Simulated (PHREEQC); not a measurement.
Part of a PHREEQC output (ion-association model, wateq4f.dat) (species under 1e-09 mol/kgw left out):

```
Initial solution 1.

-----------------------------Solution composition------------------------------

	Elements           Molality       Moles

	Cl                1.200e-04   1.200e-04
	N(5)              1.600e-01   1.600e-01
	Na                6.800e-02   6.800e-02
	Ni                8.000e-02   8.000e-02
	S(6)              3.400e-02   3.400e-02

----------------------------Description of solution----------------------------

                                       pH  =   4.196      Charge balance
                                       pe  =   4.000
                        Activity of water  =   0.994
                 Ionic strength (mol/kgw)  =   2.777e-01
                       Mass of water (kg)  =   1.000e+00
                 Total alkalinity (eq/kg)  =  -1.200e-04
                       Temperature (°C)  =  25.00
                  Electrical balance (eq)  =   5.147e-11
 Percent error, 100*(Cat-|An|)/(Cat+|An|)  =   0.00
                               Iterations  =   8
                                  Total H  = 1.110126e+02
                                  Total O  = 5.612222e+01

----------------------------Distribution of species----------------------------

                                               Log       Log       Log    mole V
   Species          Molality    Activity  Molality  Activity     Gamma  cm³/mol

   H+              8.118e-05   6.373e-05    -4.091    -4.196    -0.105      0.00
   H2O             5.551e+01   9.945e-01     1.744    -0.002     0.000     18.07
Cl            1.200e-04
   Cl-             1.149e-04   7.891e-05    -3.940    -4.103    -0.163     (0)
   NiCl+           5.096e-06   3.747e-06    -5.293    -5.426    -0.134     (0)
   NiCl2           1.007e-09   1.073e-09    -8.997    -8.969     0.028     (0)
N(5)          1.600e-01
   NO3-            1.600e-01   1.065e-01    -0.796    -0.973    -0.177     (0)
Na            6.800e-02
   Na+             6.652e-02   4.841e-02    -1.177    -1.315    -0.138     (0)
   NaSO4-          1.480e-03   1.075e-03    -2.830    -2.969    -0.139     (0)
Ni            8.000e-02
   Ni+2            6.466e-02   1.890e-02    -1.189    -1.723    -0.534     (0)
   NiSO4           1.532e-02   1.633e-02    -1.815    -1.787     0.028     (0)
   Ni(SO4)2-2      1.329e-05   3.886e-06    -4.876    -5.411    -0.534     (0)
   NiCl+           5.096e-06   3.747e-06    -5.293    -5.426    -0.134     (0)
   NiOH+           5.537e-08   4.072e-08    -7.257    -7.390    -0.134     (0)
   NiCl2           1.007e-09   1.073e-09    -8.997    -8.969     0.028     (0)
S(6)          3.400e-02
   SO4-2           1.713e-02   4.431e-03    -1.766    -2.354    -0.587     (0)
   NiSO4           1.532e-02   1.633e-02    -1.815    -1.787     0.028     (0)
   NaSO4-          1.480e-03   1.075e-03    -2.830    -2.969    -0.139     (0)
   HSO4-           3.888e-05   2.745e-05    -4.410    -4.561    -0.151     (0)
   Ni(SO4)2-2      1.329e-05   3.886e-06    -4.876    -5.411    -0.534     (0)

------------------------------Saturation indices-------------------------------

  Phase               SI** log IAP   log K(298 K,   1 atm)

  Bunsenite        -5.78      6.67   12.45  NiO
  H2(g)           -16.39    -19.54   -3.15  H2
  H2O(g)           -1.51     -0.00    1.51  H2O
  Halite           -7.00     -5.42    1.58  NaCl
  Mirabilite       -3.89     -5.01   -1.11  Na2SO4:10H2O
  Morenosite       -1.73     -4.09   -2.36  NiSO4:7H2O
  Ni(OH)2          -4.14      6.66   10.80  Ni(OH)2
  Ni4(OH)6SO4     -16.09     15.91   32.00  Ni4(OH)6SO4
  O2(g)           -50.41    -53.30   -2.89  O2
  Retgersite       -2.05     -4.09   -2.04  NiSO4:6H2O
  Thenardite       -4.80     -4.98   -0.18  Na2SO4

**For a gas, SI = log10(fugacity). Fugacity = pressure * phi / 1 atm.
  For ideal gases, phi = 1.
```

**Question.** What share of the Ni does its main species hold, and what mean charge does dissolved Ni carry?

**Answer.** Ni+2 holds 81 % of the Ni; over all its species the charge per Ni is 1.62.

Precipitation was switched off in this run. Rows of some solids may be left out of the saturation table. The pe isn't typed and stays at its default of 4, so the indices of metals, sulfur and redox gases mean little.
